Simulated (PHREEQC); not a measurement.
Synthetic water in mg/L, 25 °C, pH 5.7, pe 11.9: Na 1.55; K 0.00213; Ca 3.91; Mg 2.17; Cl 5.85; S(6) as SO4 11; Alkalinity as HCO3 2.72; Cd 0.078; Ni 0.643; Si as SiO2 0.0119; Ba 0.0194; O(0) (dissolved oxygen) 0.00516.

Valence states are taken as typed.

Equilibrium calculation in PHREEQC: ion-association model, wateq4f.dat.

Each row changes one thing in this solution. This is a speciation only: nothing precipitates in the calculation.

```
case                                             CO2 (mol/kgw)  SO4-2 (mol/kgw)  HCO3- (mol/kgw)  Ni+2 (mol/kgw)  MgSO4 (mol/kgw)  CaSO4 (mol/kgw)  SI of Barite (BaSO4)  SI of Quartz (SiO2)
-----------------------------------------------  -------------  ---------------  ---------------  --------------  ---------------  ---------------  --------------------  -------------------
as made                                               0.000202         0.000111          4.63e-5         1.06e-5          1.78e-6          1.66e-6                 -0.96                -2.72
all concentrations times 3 at the same typed pH              …                …         0.000134         3.06e-5          1.26e-5          1.18e-5                 -0.12                -2.25
pH from 5.7 to 6 at the same alkalinity                      …         0.000111          4.52e-5         1.06e-5          1.78e-6          1.66e-6                 -0.96                -2.72
S(6) from 11 to 22 mg/L                                      …                …          4.64e-5         1.05e-5          3.39e-6          3.17e-6                 -0.69                -2.72
```

Some entries are withheld; supply them.


- all concentrations times 3 at the same typed pH, CO2 (mol/kgw): 0.000569
- all concentrations times 3 at the same typed pH, SO4-2 (mol/kgw): 0.000317
- pH from 5.7 to 6 at the same alkalinity, CO2 (mol/kgw): 9.85e-5
- S(6) from 11 to 22 mg/L, CO2 (mol/kgw): 0.000201
- S(6) from 11 to 22 mg/L, SO4-2 (mol/kgw): 0.000222

Complexes and solids missing from the database can't appear.
